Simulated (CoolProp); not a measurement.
The fluid at 499.96 K and 1.51 MPa flows at 0.48 m/s in a round tube of 100 mm bore and 1.5 µm roughness, fully developed (64/Re and Nu = 3.66 if laminar; Colebrook and Gnielinski if turbulent). The same conditions are run with several fluids, on thermodynamics alone (safety and materials aside).

Computed with CoolProp (reference Helmholtz-energy equation of state of each fluid (n-dodecane: Lemmon 2004; m-xylene: Zhou 2012; n-nonane: Lemmon 2006; o-xylene: Zhou 2012; n-decane: Lemmon 2006)).

Q: Rank n-dodecane, m-xylene, n-nonane, o-xylene, n-decane by Reynolds number, highest first.

A: m-xylene (256000), o-xylene (219000), n-nonane (211000), n-decane (185000), n-dodecane (152000)

```
fluid       Darcy friction factor  pressure drop (Pa/m)  heat-transfer coefficient (W/(m² K))  mass flow (kg/h)
----------  ---------------------  --------------------  ------------------------------------  ----------------
n-dodecane                 0.0166                  11.3                                   755              7980
m-xylene                   0.0151                  11.4                                   839              8960
n-nonane                   0.0156                  9.61                                   789              7250
o-xylene                   0.0155                  12.2                                   812              9280
n-decane                   0.0160                  10.3                                   765              7550
```

Transport values come from each fluid's own correlations.
